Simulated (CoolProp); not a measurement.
The fluid at 328.4 K and 0.385 MPa is throttled through a valve to 0.0661 MPa with no heat exchange. The same conditions are run with several fluids, on thermodynamics alone (safety and materials aside).

Model: reference Helmholtz-energy equation of state of each fluid (methanol: de Reuck 1993; diethyl ether: Thol 2014; cyclohexane: Zhou 2014; cyclopentane: Gedanitz 2015; octamethyltrisiloxane (MDM): Thol 2017), in CoolProp.

```tsv
fluid	temperature change (K)	final phase	final density (kg/m³)
methanol	-1.2	two-phase, vapour fraction 0.003	188
diethyl ether	-32.3	two-phase, vapour fraction 0.210	9.72
cyclohexane	+0.1	liquid	745
cyclopentane	-18.4	two-phase, vapour fraction 0.089	20.2
octamethyltrisiloxane (MDM)	+0.1	liquid	784
```
